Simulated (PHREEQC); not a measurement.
Reverse-osmosis reject: an equilibrium model

A made-up water analysis in mmol/kgw, 25 °C, pH 7.88: Na 131; K 7.16; Ca 3.17; Mg 0.48; Cl 119; S(6) 13.1; Alkalinity (meq/kgw) 0.0248; Ba 0.02.

Valence states are taken as typed.

The numbers come from PHREEQC with the Pitzer model, pitzer.dat.

### Question
Give the saturation index SI = log(IAP/K) of Brucite (Mg(OH)2), Epsomite (MgSO4:7H2O), Halite (NaCl), Barite (BaSO4), Hexahydrite (MgSO4:6H2O), Glauberite (Na2Ca(SO4)2), Gypsum (CaSO4:2H2O), before anything precipitates. Which could form?

### Answer
Brucite -5.20; Epsomite -4.50; Halite -3.65; Barite +2.08; Hexahydrite -4.78; Glauberite -4.72; Gypsum -0.96. Supersaturated: Barite. (pH 7.88.)
